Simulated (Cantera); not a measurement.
A closed system holds: 1 mol SiC, a varied amount of CO2, 4.4 mol N2, equilibrated at 1900 K and 1 atm.

These are equilibrium values from Cantera (NASA tables, ideal gas, pure condensed phases), not measurements of a reactor. Candidate condensed phases: C, Si, SiC, SiO2, Si2N2O, Si3N4; 34 gas species. Kinetics and transport are ignored.

Q: At 1.3 mol CO2, list the 3 most abundant gas species with their mole fractions, and the condensed phases.

A: N2 0.650, CO 0.348, SiO 0.00248. Condensed: C(graphite) + Si2N2O(s).
